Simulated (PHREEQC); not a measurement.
Part of a PHREEQC output (ion-association model, phreeqc.dat) (species under 1e-09 mol/kgw left out):

```
Initial solution 1.

-----------------------------Solution composition------------------------------

	Elements           Molality       Moles

	Cl                5.000e-04   5.000e-04
	F                 6.960e-02   6.960e-02
	N(-3)             5.300e-02   5.300e-02
	Si                1.900e-03   1.900e-03

----------------------------Description of solution----------------------------

                                       pH  =   4.143      Charge balance
                                       pe  =   4.000
    Specific Conductance (µS/cm,  60°C)  = 10802
                        Density (g/cm³)  =   0.98440
                               Volume (L)  =   1.01824
                        Activity of water  =   0.998
                 Ionic strength (mol/kgw)  =   5.498e-02
                       Mass of water (kg)  =   1.000e+00
                 Total alkalinity (eq/kg)  =  -1.710e-02
                       Temperature (°C)  =  60.00
                  Electrical balance (eq)  =  -2.163e-15
 Percent error, 100*(Cat-|An|)/(Cat+|An|)  =  -0.00
                               Iterations  =  10
                                  Total H  = 1.112339e+02
                                  Total O  = 5.550622e+01

----------------------------Distribution of species----------------------------

                                               Log       Log       Log    mole V
   Species          Molality    Activity  Molality  Activity     Gamma  cm³/mol

   H+              8.553e-05   7.196e-05    -4.068    -4.143    -0.075      0.00
   OH-             1.688e-09   1.339e-09    -8.773    -8.873    -0.100     -3.63
   H2O             5.551e+01   9.981e-01     1.744    -0.001     0.000     18.32
Cl            5.000e-04
   Cl-             5.000e-04   3.984e-04    -3.301    -3.400    -0.099     18.32
F             6.960e-02
   F-              4.717e-02   3.743e-02    -1.326    -1.427    -0.100     -1.53
   HF              7.802e-03   7.901e-03    -2.108    -2.102     0.005     13.56
   SiF6-2          1.900e-03   8.146e-04    -2.721    -3.089    -0.368     43.96
   HF2-            1.616e-03   1.300e-03    -2.791    -2.886    -0.095     22.87
N(-3)         5.300e-02
   NH4+            5.300e-02   4.142e-02    -1.276    -1.383    -0.107     18.44
   NH3             2.930e-06   2.967e-06    -5.533    -5.528     0.005     24.80
Si            1.900e-03
   SiF6-2          1.900e-03   8.146e-04    -2.721    -3.089    -0.368     43.96
   H4SiO4          1.279e-07   1.295e-07    -6.893    -6.888     0.005     50.07

------------------------------Saturation indices-------------------------------

  Phase               SI** log IAP   log K(333 K,   1 atm)

  Chalcedony       -3.70     -6.89   -3.19  SiO2
  H2(g)           -16.43    -19.57   -3.14  H2
  H2O(g)           -0.71     -0.00    0.71  H2O
  NH3(g)           -6.69     -5.53    1.16  NH3
  O2(g)           -40.07    -43.13   -3.06  O2
  Quartz           -3.37     -6.89   -3.52  SiO2
  SiO2(a)          -4.43     -6.89   -2.45  SiO2

**For a gas, SI = log10(fugacity). Fugacity = pressure * phi / 1 atm.
  For ideal gases, phi = 1.
```

Problem. What share of the F does its main species hold, and what mean charge does dissolved F carry?

Solution. F- holds 68 % of the F; over all its species the charge per F is -0.76.

Precipitation was switched off in this run. Constants without temperature data keep their 25 °C values here. SiF6-2 is the database's only silicon fluoride. Rows of some solids may be left out of the saturation table. The pe isn't typed and stays at its default of 4, so the indices of metals, sulfur and redox gases mean little. The printed conductance leaves out ions that have no diffusion coefficient in the database. Solids whose constants lack an enthalpy keep their 25 °C log K in the table.
